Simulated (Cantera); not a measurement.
A perfectly stirred reactor is fed with 4.85 % C2H6, 20.0 % O2, 75.2 % N2, at 0.987 atm; it is adiabatic with a 425 K inlet, and is followed from long to short residence time, starting on the burning branch (τ in s: 0.13, 0.051, 0.02, 0.0076, 0.003, 0.0011, 0.00044, 0.00017, 6.6e-05, 2.6e-05).

Detailed kinetics in Cantera: GRI-Mech 3.0 (53 species, 325 reactions).

x: mole fraction; the columns are a selection and need not sum to one.

```tsv
τ (s)	T (K)	x C2H6	x O2	x H2	x H2O2	x CH3	x O
0.13	2177	1.99e-7	0.0298	0.00107	8.02e-8	6.79e-7	…
0.051	2166	4.81e-7	0.0305	0.00136	8.50e-8	1.36e-6	…
0.020	2143	1.12e-6	0.0316	0.00193	9.70e-8	2.46e-6	…
0.0076	2105	2.61e-6	0.0332	0.00287	1.22e-7	4.45e-6	…
0.0030	2056	5.73e-6	0.0351	0.00408	1.61e-7	8.49e-6	…
0.0011	1991	1.35e-5	0.0377	0.00560	2.23e-7	1.86e-5	…
0.00044	1922	3.09e-5	0.0408	0.00701	3.04e-7	4.06e-5	0.00444
0.00017	1841	8.34e-5	0.0458	0.00832	4.25e-7	0.000102	…
6.6e-5	425	0.0485	0.200	<1e-12	<1e-12	<1e-12	<1e-12
2.6e-5	425	0.0485	0.200	<1e-12	<1e-12	<1e-12	<1e-12
```

Some entries are withheld; supply them.


- 0.13, x O: 0.000539
- 0.051, x O: 0.000698
- 0.020, x O: 0.00102
- 0.0076, x O: 0.00159
- 0.0030, x O: 0.00240
- 0.0011, x O: 0.00348
- 0.00017, x O: 0.00482
